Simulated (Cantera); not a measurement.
**Reactions in the system H-Nb-O**

Standard-state values (1 bar) from the NASA 1993 polynomials, evaluated with Cantera. Values are per mole of reaction as written; species without (g) are pure solids or liquids, kept so even where they would boil at 1 bar. NbO: taken at fixed stoichiometry.

4 NbO₂ + H₂O₂(g) = H₂(g) + 2 Nb₂O₅

```csv
T (K),ΔH° (kJ),ΔS° (J/K),ΔG° (kJ),log10 K,condensed phases
300,-482.9,-47.0,-468.8,81.63,"NbO₂(s), Nb₂O₅(s)"
1950,-280.2,65.1,-407.1,10.90,"NbO₂(s), Nb₂O₅(l)"
2025,-271.7,69.3,-412.1,10.63,"NbO₂(s), Nb₂O₅(l)"
2100,-263.3,73.4,-417.5,10.38,"NbO₂(s), Nb₂O₅(l)"
2175,-254.9,77.3,-423.1,10.16,"NbO₂(s), Nb₂O₅(l)"
2250,-618.0,-89.6,-416.3,9.66,"NbO₂(l), Nb₂O₅(l)"
2325,-613.0,-87.4,-409.7,9.20,"NbO₂(l), Nb₂O₅(l)"
2400,-607.9,-85.3,-403.2,8.77,"NbO₂(l), Nb₂O₅(l)"
2475,-602.9,-83.2,-396.9,8.38,"NbO₂(l), Nb₂O₅(l)"
2550,-597.9,-81.3,-390.7,8.00,"NbO₂(l), Nb₂O₅(l)"
2625,-592.9,-79.3,-384.7,7.65,"NbO₂(l), Nb₂O₅(l)"
```

3 O(g) + 2 NbO = Nb₂O₅

| T (K) | ΔH° (kJ) | ΔS° (J/K) | ΔG° (kJ) | log10 K | condensed phases |
|---|---|---|---|---|---|
| 300 | -1807.8 | -438.0 | -1676.4 | 291.88 | NbO(s), Nb₂O₅(s) |
| 1950 | -1686.0 | -370.1 | -964.3 | 25.83 | NbO(s), Nb₂O₅(l) |
| 2025 | -1681.6 | -367.9 | -936.6 | 24.16 | NbO(s), Nb₂O₅(l) |
| 2100 | -1677.3 | -365.8 | -909.1 | 22.61 | NbO(s), Nb₂O₅(l) |
| 2175 | -1673.1 | -363.8 | -881.8 | 21.18 | NbO(s), Nb₂O₅(l) |
| 2250 | -1839.7 | -439.2 | -851.5 | 19.77 | NbO(l), Nb₂O₅(l) |
| 2325 | -1835.7 | -437.4 | -818.6 | 18.39 | NbO(l), Nb₂O₅(l) |
| 2400 | -1831.6 | -435.7 | -785.8 | 17.10 | NbO(l), Nb₂O₅(l) |
| 2475 | -1827.5 | -434.1 | -753.2 | 15.90 | NbO(l), Nb₂O₅(l) |
| 2550 | -1823.5 | -432.4 | -720.7 | 14.76 | NbO(l), Nb₂O₅(l) |
| 2625 | -1819.4 | -430.9 | -688.4 | 13.70 | NbO(l), Nb₂O₅(l) |
